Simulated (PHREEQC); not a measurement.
Part of a PHREEQC output (ion-association model, phreeqc.dat) (species under 1e-09 mol/kgw left out):

```
Initial solution 1.

-----------------------------Solution composition------------------------------

	Elements           Molality       Moles

	N(-3)             1.700e-05   1.700e-05
	S(-2)             1.700e-05   1.700e-05

----------------------------Description of solution----------------------------

                                       pH  =   7.921      Charge balance
                                       pe  =   4.000
    Specific Conductance (µS/cm,  25°C)  = 2
                        Density (g/cm³)  =   0.99704
                               Volume (L)  =   1.00297
                        Activity of water  =   1.000
                 Ionic strength (mol/kgw)  =   1.624e-05
                       Mass of water (kg)  =   1.000e+00
                 Total alkalinity (eq/kg)  =   1.700e-05
                       Temperature (°C)  =  25.00
                  Electrical balance (eq)  =  -1.906e-17
 Percent error, 100*(Cat-|An|)/(Cat+|An|)  =  -0.00
                               Iterations  =   5
                                  Total H  = 1.110125e+02
                                  Total O  = 5.550622e+01

----------------------------Distribution of species----------------------------

                                               Log       Log       Log    mole V
   Species          Molality    Activity  Molality  Activity     Gamma  cm³/mol

   OH-             8.487e-07   8.447e-07    -6.071    -6.073    -0.002     -4.13
   H+              1.204e-08   1.198e-08    -7.919    -7.921    -0.002      0.00
   H2O             5.551e+01   1.000e+00     1.744    -0.000     0.000     18.07
N(-3)         1.700e-05
   NH4+            1.623e-05   1.616e-05    -4.790    -4.792    -0.002     17.94
   NH3             7.684e-07   7.684e-07    -6.114    -6.114     0.000     24.42
S(-2)         1.700e-05
   HS-             1.539e-05   1.532e-05    -4.813    -4.815    -0.002     20.58
   H2S             1.605e-06   1.605e-06    -5.794    -5.794     0.000     37.16

------------------------------Saturation indices-------------------------------

  Phase               SI** log IAP   log K(298 K,   1 atm)

  H2(g)           -23.89    -26.99   -3.10  H2
  H2O(g)           -1.50     -0.00    1.50  H2O
  H2S(g)           -4.74    -12.74   -7.99  H2S
  NH3(g)           -7.91     -6.11    1.80  NH3
  O2(g)           -35.50    -38.39   -2.89  O2
  Sulfur           13.17     18.05    4.88  S

**For a gas, SI = log10(fugacity). Fugacity = pressure * phi / 1 atm.
  For ideal gases, phi = 1.
```

Problem. What share of the S does its main species hold, and what mean charge does dissolved S carry?

Solution. HS- holds 91 % of the S; over all its species the charge per S is -0.91.

This is a speciation only: nothing precipitates in the calculation. Rows of some solids may be left out of the saturation table. The pe isn't typed and stays at its default of 4, so the indices of metals, sulfur and redox gases mean little.
